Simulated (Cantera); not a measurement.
What does this Cantera script print?

```python
import numpy as np
import cantera as ct

gas_names = [...]  # 151 gases of nasa_gas.yaml made of C, H, N, O, Si
cond_names = """
    C(gr) C6H6(L) C7H8(L) C8H18(L),n-octa H2O(s) H2O(L) Si(cr) Si(L) SiC(b) SiO2(Lqz) SiO2(hqz) SiO2(L)
    Si2N2O(s) Si3N4(a)
""".split()


# ... load() reads the species with a 1 bar reference pressure and builds the phases ...
atoms = {
    'SiC': {'Si': 1, 'C': 1},
    'H2O': {'H': 2, 'O': 1},
    'N2': {'N': 2},
}
top_T = {'C(gr)': 4500, 'SiC(b)': 3050, 'Si2N2O(s)': 2100, 'Si3N4(a)': 2400}  # K; cautious upper limits of use, not melting points


# ... equilibrate(T, P, feed) seeds the gas with the atoms and calls Mixture.equilibrate('TP', solver="vcs", rtol=1e-11, max_steps=5000) ...
results = []
feed = {'SiC': 1, 'H2O': 3.2, 'N2': 31}  # mol
for P in [0.1, 1.5, 22, 320, 4600, 68000, 1000000]:
    for T in [1200, 1300, 1400, 1500, 1600, 1700, 1800, 1900, 2000, 2100, 2200]:
        mix = equilibrate(T, P, feed)
        results.append((T, P, feed, dict(zip(mix.species_names, mix.species_moles))))

for T, P, feed, n in results:
    print(f"{T:7g} {P:10.4g}  " + (" + ".join(c for c in cond_names if n.get(c, 0) > 1e-12) or "gas only"))
```

Result:

```
   1200        0.1  SiO2(hqz)
   1300        0.1  SiO2(hqz)
   1400        0.1  SiO2(hqz)
   1500        0.1  SiO2(hqz)
   1600        0.1  gas only
   1700        0.1  gas only
   1800        0.1  gas only
   1900        0.1  gas only
   2000        0.1  gas only
   2100        0.1  gas only
   2200        0.1  gas only
   1200        1.5  SiO2(hqz)
   1300        1.5  SiO2(hqz)
   1400        1.5  SiO2(hqz)
   1500        1.5  SiO2(hqz)
   1600        1.5  SiO2(hqz)
   1700        1.5  gas only
   1800        1.5  gas only
   1900        1.5  gas only
   2000        1.5  gas only
   2100        1.5  gas only
   2200        1.5  gas only
   1200         22  SiO2(hqz)
   1300         22  SiO2(hqz)
   1400         22  SiO2(hqz)
   1500         22  SiO2(hqz)
   1600         22  SiO2(hqz)
   1700         22  SiO2(L)
   1800         22  SiO2(L)
   1900         22  gas only
   2000         22  gas only
   2100         22  gas only
   2200         22  gas only
   1200        320  SiO2(hqz)
   1300        320  SiO2(hqz)
   1400        320  SiO2(hqz)
   1500        320  SiO2(hqz)
   1600        320  SiO2(hqz)
   1700        320  SiO2(L)
   1800        320  SiO2(L)
   1900        320  SiO2(L)
   2000        320  gas only
   2100        320  gas only
   2200        320  gas only
   1200       4600  SiO2(hqz)
   1300       4600  SiO2(hqz)
   1400       4600  SiO2(hqz)
   1500       4600  SiO2(hqz)
   1600       4600  SiO2(hqz)
   1700       4600  SiO2(L)
   1800       4600  SiO2(L)
   1900       4600  SiO2(L)
   2000       4600  SiO2(L)
   2100       4600  SiO2(L)
   2200       4600  gas only
   1200    6.8e+04  SiO2(hqz)
   1300    6.8e+04  SiO2(hqz)
   1400    6.8e+04  SiO2(hqz)
   1500    6.8e+04  SiO2(hqz)
   1600    6.8e+04  SiO2(hqz)
   1700    6.8e+04  SiO2(L)
   1800    6.8e+04  SiO2(L)
   1900    6.8e+04  SiO2(L)
   2000    6.8e+04  SiO2(L)
   2100    6.8e+04  SiO2(L)
   2200    6.8e+04  SiO2(L)
   1200      1e+06  SiO2(hqz)
   1300      1e+06  SiO2(hqz)
   1400      1e+06  SiO2(hqz)
   1500      1e+06  SiO2(hqz)
   1600      1e+06  SiO2(hqz)
   1700      1e+06  SiO2(L)
   1800      1e+06  SiO2(L)
   1900      1e+06  SiO2(L)
   2000      1e+06  SiO2(L)
   2100      1e+06  SiO2(L)
   2200      1e+06  SiO2(L)
```

Method: chemical equilibrium by Gibbs-energy minimisation in Cantera with the NASA 1993 tables (ideal gas, pure condensed phases). The tables hold silica as quartz up to 1696 K and as liquid above; real silica turns to tridymite and cristobalite and melts near 1996 K. Gases not in the tables: Si(OH)4.
